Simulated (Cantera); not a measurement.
An adiabatic, constant-volume homogeneous reactor starts with CH4 : H2 : O2 : N2 = 1 : 0.12 : 5.57 : 20.9 (molar parts), equivalence ratio 0.37, at 1800 K and 1.01 bar. Integrator tolerance rtol = 1e-08.

Cantera simulation using GRI-Mech 3.0 (53 species, 325 reactions); the numbers are that mechanism's predictions, not measurements.

What does this change do: constant pressure in place of constant volume?


```
quantity                                                            before                                      after
---------------------------------  ---------------------------------------  -----------------------------------------
time of steepest temperature rise                                  83.6 µs                                    86.2 µs
temperature at 1.00 s                                               2576 K                                     2456 K
equilibrium temperature                                             2576 K                                     2456 K
x(CH4) at 1.00 s                     <1e-12 (gas-phase equilibrium <1e-12)      <1e-12 (gas-phase equilibrium <1e-12)
x(H2) at 1.00 s                    0.00143 (gas-phase equilibrium 0.00143)  0.000988 (gas-phase equilibrium 0.000988)
x(O2) at 1.00 s                        0.114 (gas-phase equilibrium 0.114)        0.117 (gas-phase equilibrium 0.117)
x(O) at 1.00 s                     0.00585 (gas-phase equilibrium 0.00585)    0.00396 (gas-phase equilibrium 0.00396)
x(CH2CO) at 1.00 s                   <1e-12 (gas-phase equilibrium <1e-12)      <1e-12 (gas-phase equilibrium <1e-12)
x(OH) at 1.00 s                      0.0118 (gas-phase equilibrium 0.0118)    0.00911 (gas-phase equilibrium 0.00911)
x(H2O2) at 1.00 s                  2.30e-7 (gas-phase equilibrium 2.30e-7)    1.55e-7 (gas-phase equilibrium 1.55e-7)
```

What does this change do: pressure from 1.01 bar to 3.30 bar?


```
quantity                                                            before                                      after
---------------------------------  ---------------------------------------  -----------------------------------------
time of steepest temperature rise                                  83.6 µs                                    28.6 µs
temperature at 1.00 s                                               2576 K                                     2617 K
equilibrium temperature                                             2576 K                                     2617 K
x(CH4) at 1.00 s                     <1e-12 (gas-phase equilibrium <1e-12)      <1e-12 (gas-phase equilibrium <1e-12)
x(H2) at 1.00 s                    0.00143 (gas-phase equilibrium 0.00143)  0.000974 (gas-phase equilibrium 0.000974)
x(O2) at 1.00 s                        0.114 (gas-phase equilibrium 0.114)        0.114 (gas-phase equilibrium 0.114)
x(O) at 1.00 s                     0.00585 (gas-phase equilibrium 0.00585)    0.00389 (gas-phase equilibrium 0.00389)
x(CH2CO) at 1.00 s                   <1e-12 (gas-phase equilibrium <1e-12)      <1e-12 (gas-phase equilibrium <1e-12)
x(OH) at 1.00 s                      0.0118 (gas-phase equilibrium 0.0118)    0.00998 (gas-phase equilibrium 0.00998)
x(H2O2) at 1.00 s                  2.30e-7 (gas-phase equilibrium 2.30e-7)    4.67e-7 (gas-phase equilibrium 4.67e-7)
```
